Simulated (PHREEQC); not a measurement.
Synthetic water in mg/L, 20 °C, pH 6.64, pe 12.8: Na 0.0247; K 0.00935; Ca 0.033; Mg 0.0352; Cl 0.126; S(6) as SO4 0.0542; Alkalinity as HCO3 0.0197; Si as SiO2 0.00077.

Valence states are taken as typed.

Computed with PHREEQC (ion-association model, phreeqc.dat).

Task: Give the saturation index SI = log(IAP/K) of Quartz (SiO2), SiO2(a) (SiO2), Chalcedony (SiO2), before anything precipitates. Which could form?

Result: Quartz -3.84; SiO2(a) -5.14; Chalcedony -4.28. All of them are undersaturated.
